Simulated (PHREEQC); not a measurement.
PHREEQC input (ion-association model, wateq4f.dat):

```
SOLUTION 1
  temp 25
  units mol/kgw
  pH 7 charge
  S(-2) 0.0033
  N(-3) 0.0033
  C(4) 0.16
  Na 0.1612
  As(3) 0.0012
END
```

Output (species under 1e-08 mol/kgw left out):

```
Initial solution 1.

-----------------------------Solution composition------------------------------

	Elements           Molality       Moles

	As(3)             1.200e-03   1.200e-03
	C(4)              1.600e-01   1.600e-01
	N(-3)             3.300e-03   3.300e-03
	Na                1.612e-01   1.612e-01
	S(-2)             3.300e-03   3.300e-03

----------------------------Description of solution----------------------------

                                       pH  =   8.127      Charge balance
                                       pe  =   4.000
                        Activity of water  =   0.995
                 Ionic strength (mol/kgw)  =   1.574e-01
                       Mass of water (kg)  =   1.000e+00
                 Total alkalinity (eq/kg)  =   1.645e-01
                       Total CO2 (mol/kg)  =   1.600e-01
                       Temperature (°C)  =  25.00
                  Electrical balance (eq)  =  -2.052e-11
 Percent error, 100*(Cat-|An|)/(Cat+|An|)  =  -0.00
                               Iterations  =   9
                                  Total H  = 1.111829e+02
                                  Total O  = 5.598560e+01

----------------------------Distribution of species----------------------------

                                               Log       Log       Log    mole V
   Species          Molality    Activity  Molality  Activity     Gamma  cm³/mol

   OH-             1.836e-06   1.333e-06    -5.736    -5.875    -0.139     (0)
   H2O             5.551e+01   9.946e-01     1.744    -0.002     0.000     18.07
As(3)         1.200e-03
   AsS(OH)(HS)-    1.199e-03   9.046e-04    -2.921    -3.044    -0.123     (0)
   H3AsO3          2.707e-07   2.807e-07    -6.567    -6.552     0.016     (0)
   As3S4(HS)2-     8.818e-08   6.651e-08    -7.055    -7.177    -0.123     (0)
   H2AsO3-         3.514e-08   2.661e-08    -7.454    -7.575    -0.121     (0)
C(4)          1.600e-01
   HCO3-           1.471e-01   1.119e-01    -0.832    -0.951    -0.119     (0)
   NaHCO3          6.989e-03   7.247e-03    -2.156    -2.140     0.016     (0)
   CO3-2           2.098e-03   7.027e-04    -2.678    -3.153    -0.475     (0)
   NaCO3-          1.981e-03   1.507e-03    -2.703    -2.822    -0.119     (0)
   CO2             1.822e-03   1.889e-03    -2.739    -2.724     0.016     (0)
N(-3)         3.300e-03
   NH4+            3.120e-03   2.362e-03    -2.506    -2.627    -0.121     (0)
   NH3             1.802e-04   1.802e-04    -3.744    -3.744     0.000     (0)
Na            1.612e-01
   Na+             1.522e-01   1.152e-01    -0.817    -0.939    -0.121     (0)
   NaHCO3          6.989e-03   7.247e-03    -2.156    -2.140     0.016     (0)
   NaCO3-          1.981e-03   1.507e-03    -2.703    -2.822    -0.119     (0)
S(-2)         3.300e-03
   AsS(OH)(HS)-    1.199e-03   9.046e-04    -2.921    -3.044    -0.123     (0)
   HS-             8.612e-04   6.254e-04    -3.065    -3.204    -0.139     (0)
   H2S             3.938e-05   4.084e-05    -4.405    -4.389     0.016     (0)
   As3S4(HS)2-     8.818e-08   6.651e-08    -7.055    -7.177    -0.123     (0)
   S-2             3.126e-08   1.011e-08    -7.505    -7.995    -0.490     (0)

------------------------------Saturation indices-------------------------------

  Phase               SI** log IAP   log K(298 K,   1 atm)

  Arsenolite      -11.72    -13.10   -1.38  As2O3
  As2S3(am)        -2.18    -47.08  -44.90  As2S3
  As_native       -30.39    -42.92  -12.53  As
  Claudetite      -11.76    -13.10   -1.34  As2O3
  CO2(g)           -1.26     -2.72   -1.47  CO2
  H2(g)           -24.25    -27.40   -3.15  H2
  H2O(g)           -1.51     -0.00    1.51  H2O
  H2S(g)           -3.39     -4.39   -1.00  H2S
  Nahcolite        -1.34     -1.89   -0.55  NaHCO3
  Natron           -3.74     -5.05   -1.31  Na2CO3:10H2O
  NH3(g)           -5.51     -3.74    1.77  NH3
  O2(g)           -34.69    -37.58   -2.89  O2
  Orpiment         -0.78    -47.08  -46.30  As2S3
  Realgar         -10.06    -30.00  -19.94  AsS
  Sulfur           15.03      0.00  -15.03  S
  Thermonatrite    -5.16     -5.03    0.12  Na2CO3:H2O
  Trona            -6.13     -6.93   -0.80  NaHCO3:Na2CO3:2H2O

**For a gas, SI = log10(fugacity). Fugacity = pressure * phi / 1 atm.
  For ideal gases, phi = 1.
```

Precipitation was switched off in this run. The polysulfide entries of wateq4f.dat were taken out for this run. Rows of some solids may be left out of the saturation table. The pe isn't typed and stays at its default of 4, so the indices of metals, sulfur and redox gases mean little.
